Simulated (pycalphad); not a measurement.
An equivalent pycalphad script:

```python
from pycalphad import Database, equilibrium, calculate, variables as v
import numpy as np
db = Database('COST507.tdb')
comps = ['TI', 'SI', 'MN', 'VA']
phases = ['ALPHA_TIMN', 'BCC_A2', 'BETA_TIMN', 'CBCC_A12', 'CUB_A13', 'DIAMOND_A4', 'FCC_A1', 'HCP_A3', 'LAVES_C14', 'LIQUID', 'MN11SI19', 'MN3SI', 'MN3TI', 'MN4TI', 'MN5SI3', 'MN6SI', 'MN9SI2', 'MNSI', 'SI2TI', 'SI3TI5', 'SI4TI5', 'SITI', 'SITI3']
eq = equilibrium(db, comps, phases, {v.X('SI'): 0.0096, v.X('MN'): 0.1024, v.T: np.arange(2600, 499, -75), v.P: 101325, v.N: 1}, output=['HM', 'SM'])
```

All values are pycalphad results on the COST 507 light-alloy database (1999) (1 atm), not direct measurements. No gas phase is included, though pure Mn would boil below 2600 K. These are 1990s assessments: newer ones move some temperatures and phases. The system is extrapolated from its subsystems; higher-order compounds may be missing. Amounts are mole fractions of atoms. Kinetics are ignored, which matters at the lower temperatures.

Results at three of the temperatures:

```
T = 2600.00 K, P = 101325 Pa, N = 1 mol of atoms
G = -199596 J/mol, H = 96889 J/mol, S = 114.03 J/(mol K)  (SER reference)
chemical potentials (J/mol): Ti -191915, Si -413063, Mn -246193
phase             fraction      x(Ti)      x(Si)      x(Mn)
LIQUID              1.0000     0.8880     0.0096     0.1024
```

```
T = 1400.00 K, P = 101325 Pa, N = 1 mol of atoms
G = -79835 J/mol, H = 34376 J/mol, S = 81.58 J/(mol K)  (SER reference)
chemical potentials (J/mol): Ti -75424, Si -257511, Mn -101436
phase             fraction      x(Ti)      x(Si)      x(Mn)
BCC_A2              1.0000     0.8880     0.0096     0.1024
```

```
T = 650.00 K, P = 101325 Pa, N = 1 mol of atoms
G = -27503 J/mol, H = 6721 J/mol, S = 52.65 J/(mol K)  (SER reference)
chemical potentials (J/mol): Ti -24121, Si -213475, Mn -39391
phase             fraction      x(Ti)      x(Si)      x(Mn)
HCP_A3              0.7677     0.9960     0.0031   0.000889
ALPHA_TIMN          0.2034     0.5000       none     0.5000
SITI3               0.0288     0.7500     0.2500       none
```

Changes of the phase set, refined by bisection:

| T (K) | phases above | phases below |
|---|---|---|
| 1789.9 | liquid | bcc + liquid |
| 1617.3 | bcc + liquid | bcc |
| 1012.7 | bcc | bcc + SITI3 |
| 941.4 | bcc + SITI3 | bcc + hcp + SITI3 |
| 827.2 | bcc + hcp + SITI3 | ALPHA_TIMN + hcp + SITI3 |

Database names, with the compositions (at.%) that they take in these runs: SITI3: Ti 75 Si 25; ALPHA_TIMN: Ti 50 Mn 50. BCC_A2 is bcc; HCP_A3 is hcp. An entry "none" or "no" means that the model of the phase leaves that element out.
